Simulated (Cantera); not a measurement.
# Reactions in the system Cr-N-O

Standard-state values (1 bar) from the NASA 1993 polynomials, evaluated with Cantera. Values are per mole of reaction as written; species without (g) are pure solids or liquids, kept so even where they would boil at 1 bar.

3 Cr + 3 NO₂(g) = 2 O₃(g) + 3 CrN

```tsv
T (K)	ΔH° (kJ)	ΔS° (J/K)	ΔG° (kJ)	log10 K
300	-170.8	-201.4	-110.3	19.21
1425	-148.2	-161.1	81.3	-2.98
1500	-148.5	-161.3	93.4	-3.25
1575	-149.0	-161.6	105.5	-3.50
1650	-149.7	-162.0	117.6	-3.72
1725	-150.4	-162.5	129.8	-3.93
1800	-151.3	-163.0	142.0	-4.12
1875	-152.3	-163.5	154.2	-4.30
```

2 Cr + NO₂(g) = Cr₂N + O₂(g)

| T (K) | ΔH° (kJ) | ΔS° (J/K) | ΔG° (kJ) | log10 K |
|---|---|---|---|---|
| 300 | -159.7 | -17.3 | -154.5 | 26.90 |
| 1425 | -149.8 | -2.2 | -146.7 | 5.38 |
| 1500 | -149.6 | -2.1 | -146.6 | 5.10 |
| 1575 | -149.5 | -2.0 | -146.4 | 4.86 |
| 1650 | -149.5 | -2.0 | -146.3 | 4.63 |
| 1725 | -149.6 | -2.0 | -146.1 | 4.42 |
| 1800 | -149.8 | -2.1 | -145.9 | 4.24 |
| 1875 | -150.1 | -2.3 | -145.8 | 4.06 |

2 N(g) + 2 Cr₂O₃ = 3 O₂(g) + 2 Cr₂N

| T (K) | ΔH° (kJ) | ΔS° (J/K) | ΔG° (kJ) | log10 K |
|---|---|---|---|---|
| 300 | 1073.6 | 278.7 | 990.0 | -172.38 |
| 1425 | 1055.7 | 243.5 | 708.7 | -25.98 |
| 1500 | 1056.4 | 244.0 | 690.4 | -24.04 |
| 1575 | 1057.4 | 244.6 | 672.1 | -22.29 |
| 1650 | 1058.6 | 245.4 | 653.8 | -20.70 |
| 1725 | 1060.0 | 246.2 | 635.3 | -19.24 |
| 1800 | 1061.7 | 247.2 | 616.8 | -17.90 |
| 1875 | 1063.6 | 248.2 | 598.2 | -16.67 |
